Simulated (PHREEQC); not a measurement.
PHREEQC input (ion-association model, phreeqc.dat):

```
SOLUTION 1
  temp 25
  units mmol/kgw
  pH 7 charge
  Cl 20
  Ba 10
  Na 0.054
  Si 0.00072
END
```

Output (species under 1e-12 mol/kgw left out):

```
Initial solution 1.

-----------------------------Solution composition------------------------------

	Elements           Molality       Moles

	Ba                1.000e-02   1.000e-02
	Cl                2.000e-02   2.000e-02
	Na                5.400e-05   5.400e-05
	Si                7.200e-07   7.200e-07

----------------------------Description of solution----------------------------

                                       pH  =   9.644      Charge balance
                                       pe  =   4.000
    Specific Conductance (µS/cm,  25°C)  = 2389
                        Density (g/cm³)  =   0.99888
                               Volume (L)  =   1.00321
                        Activity of water  =   0.999
                 Ionic strength (mol/kgw)  =   3.005e-02
                       Mass of water (kg)  =   1.000e+00
                 Total alkalinity (eq/kg)  =   5.400e-05
                       Temperature (°C)  =  25.00
                  Electrical balance (eq)  =  -5.737e-17
 Percent error, 100*(Cat-|An|)/(Cat+|An|)  =  -0.00
                               Iterations  =   5
                                  Total H  = 1.110125e+02
                                  Total O  = 5.550627e+01

----------------------------Distribution of species----------------------------

                                               Log       Log       Log    mole V
   Species          Molality    Activity  Molality  Activity     Gamma  cm³/mol

   OH-             5.278e-05   4.454e-05    -4.278    -4.351    -0.074     -3.94
   H+              2.599e-10   2.271e-10    -9.585    -9.644    -0.058      0.00
   H2O             5.551e+01   9.995e-01     1.744    -0.000     0.000     18.07
Ba            1.000e-02
   Ba+2            9.999e-03   5.206e-03    -2.000    -2.283    -0.283    -12.33
   BaOH+           9.095e-07   7.762e-07    -6.041    -6.110    -0.069     (0)
Cl            2.000e-02
   Cl-             2.000e-02   1.691e-02    -1.699    -1.772    -0.073     18.21
Na            5.400e-05
   Na+             5.400e-05   4.604e-05    -4.268    -4.337    -0.069     -1.28
Si            7.200e-07
   H4SiO4          4.063e-07   4.092e-07    -6.391    -6.388     0.003     52.08
   H3SiO4-         3.135e-07   2.656e-07    -6.504    -6.576    -0.072     28.11
   H2SiO4-2        1.483e-10   7.954e-11    -9.829   -10.099    -0.270     (0)

------------------------------Saturation indices-------------------------------

  Phase               SI** log IAP   log K(298 K,   1 atm)

  Chalcedony       -2.84     -6.39   -3.55  SiO2
  H2(g)           -27.34    -30.44   -3.10  H2
  H2O(g)           -1.50     -0.00    1.50  H2O
  Halite           -7.68     -6.11    1.57  NaCl
  O2(g)           -28.61    -31.51   -2.89  O2
  Quartz           -2.41     -6.39   -3.98  SiO2
  SiO2(a)          -3.68     -6.39   -2.71  SiO2

**For a gas, SI = log10(fugacity). Fugacity = pressure * phi / 1 atm.
  For ideal gases, phi = 1.
```

This is a speciation only: nothing precipitates in the calculation. Complexes and solids missing from the database can't appear. Rows of some solids may be left out of the saturation table. The pe isn't typed and stays at its default of 4, so the indices of metals, sulfur and redox gases mean little.
